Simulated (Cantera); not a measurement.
A Cantera script and what it prints.

```python
import numpy as np
import cantera as ct

gas_names = """
    TiCL3 O2 CL2 O
""".split()
cond_names = """
    TiO(a) TiO(b) TiO(L) TiCL2(s)
""".split()


def load(file, names, dense=False):
    # The tables refer to 1 bar. Condensed volumes are neglected.
    table = {s.name: s for s in ct.Species.list_from_file(file)}
    out = []
    for n in names:
        d = dict(table[n].input_data)
        d["thermo"] = dict(d["thermo"], **{"reference-pressure": 1e5})
        if dense:
            d["equation-of-state"] = {"model": "constant-volume", "density": "1e6 g/cm^3"}
        out.append(ct.Species.from_dict(d))
    return out


species = {s.name: s for s in load("nasa_gas.yaml", gas_names) + load("nasa_condensed.yaml", cond_names)}
# Each term lists the table entries of one substance; the one whose range holds T is used.
reactions = {
    '4 TiCl3(g) + 2 TiO = O2(g) + 6 TiCl2':
        [(-4, ['TiCL3']), (-2, ['TiO(a)', 'TiO(b)', 'TiO(L)']), (1, ['O2']), (6, ['TiCL2(s)'])],
    '3 Cl2(g) + 2 TiO = 2 TiCl3(g) + 2 O(g)':
        [(-3, ['CL2']), (-2, ['TiO(a)', 'TiO(b)', 'TiO(L)']), (2, ['TiCL3']), (2, ['O'])],
}


def pick(names, T):
    return next(species[n] for n in names if species[n].thermo.min_temp <= T <= species[n].thermo.max_temp)


results = []
for label, terms in reactions.items():
    print(label)
    print("     T/K   dH/kJ  dS/(J/K)   dG/kJ   log10 K")
    for T in [625, 700, 775, 850, 925, 1000, 1075, 1150, 1225]:
        used = [(nu, pick(names, T)) for nu, names in terms]
        dH = sum(nu * s.thermo.h(T) for nu, s in used) / 1e6
        dS = sum(nu * s.thermo.s(T) for nu, s in used) / 1e3
        dG = dH - T * dS / 1e3
        logK = -dG * 1e6 / (ct.gas_constant * T * np.log(10))
        results.append((label, T, dH, dS, dG, logK, [s.name for _, s in used]))
        print(f"{T:8g} {dH:8.1f} {dS:8.1f} {dG:8.1f} {logK:8.2f}")
```

It prints:

```
4 TiCl3(g) + 2 TiO = O2(g) + 6 TiCl2
     T/K   dH/kJ  dS/(J/K)   dG/kJ   log10 K
     625    171.9   -557.4    520.3   -43.48
     700    177.1   -549.5    561.8   -41.92
     775    182.7   -542.0    602.7   -40.62
     850    188.5   -534.8    643.1   -39.52
     925    194.7   -527.8    682.9   -38.56
    1000    201.3   -520.9    722.2   -37.73
    1075    208.4   -514.1    761.1   -36.98
    1150    215.9   -507.4    799.4   -36.31
    1225    223.8   -500.7    837.2   -35.70
3 Cl2(g) + 2 TiO = 2 TiCl3(g) + 2 O(g)
     T/K   dH/kJ  dS/(J/K)   dG/kJ   log10 K
     625    505.8    219.2    368.8   -30.82
     700    505.4    218.7    352.4   -26.29
     775    504.9    217.9    336.0   -22.64
     850    504.1    216.9    319.7   -19.64
     925    503.0    215.8    303.5   -17.14
    1000    501.8    214.5    287.3   -15.01
    1075    500.3    213.1    271.3   -13.18
    1150    498.7    211.6    255.4   -11.60
    1225    496.8    210.0    239.5   -10.21
```

Standard-state values (1 bar) from the NASA 1993 polynomials, evaluated with Cantera. TiO: taken at fixed stoichiometry. Condensed species are held in their standard states even where they would react or evaporate.
